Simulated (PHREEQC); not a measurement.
Spent oxide etchant: an equilibrium model

Make-up at 25 °C: 1.2 mmol/kgw HF and 14 mmol/kgw (NH4)2SiF6. Closed to the air; pH follows from the charge balance.

The numbers come from PHREEQC with the ion-association model, phreeqc.dat.

Give the saturation index SI = log(IAP/K) of SiO2(a) (SiO2), Chalcedony (SiO2), Quartz (SiO2), before anything precipitates. Which could form?

SiO2(a) -0.61; Chalcedony +0.23; Quartz +0.66. Supersaturated: Chalcedony, Quartz. (pH 3.06.)

SiF6-2 is the database's only silicon fluoride.

A positive SI says that a solid can form, not how fast.
